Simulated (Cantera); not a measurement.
Feed: 1 mol Si, 0.6 mol Br2, 0.71 mol H2, held at 1175 °C and 0.0100 bar.

These are equilibrium values from Cantera (NASA tables, ideal gas, pure condensed phases), not measurements of a reactor. Candidate condensed phases: Br2, Si; 19 gas species. The tables' values for SiBr3, SiBr are old estimates; treat these amounts as uncertain. Equilibrium is a limit: real reactors are often held back by kinetics, nucleation or transport.

Base state: H2 0.425, SiBr2 0.315, HBr 0.241, SiBr3 0.00848, SiBr4 0.00518, Br 0.00419, SiHBr3 0.000487, H 6.01e-5 (mole fractions); condensed: Si(s).

Problem. What changes in the equilibrium state with this change: temperature from 1175 °C to 627 °C?

Solution. 
```tsv
species	before	after
H2	0.425	0.677
SiBr4	0.00518	0.279
HBr	0.241	0.0323
SiBr2	0.315	0.00124
H	6.01e-5	<1e-9
SiBr	5.37e-5	<1e-9
Si(s), mol	0.572	0.705
```
The tables' values for SiBr3 are old estimates; treat these amounts as uncertain.

Problem. What changes in the equilibrium state with this change: Br2 from 0.6 to 1.2 mol?

Solution. 
```
species       before     after
----------  --------  --------
SiBr2          0.315     0.473
H2             0.425     0.262
HBr            0.241     0.232
SiBr4        0.00518    0.0117
SiBr3        0.00848    0.0156
SiHBr3      0.000487  0.000702
H            6.01e-5   4.72e-5
Br           0.00419   0.00514
Si(s), mol     0.572    0.0593
```
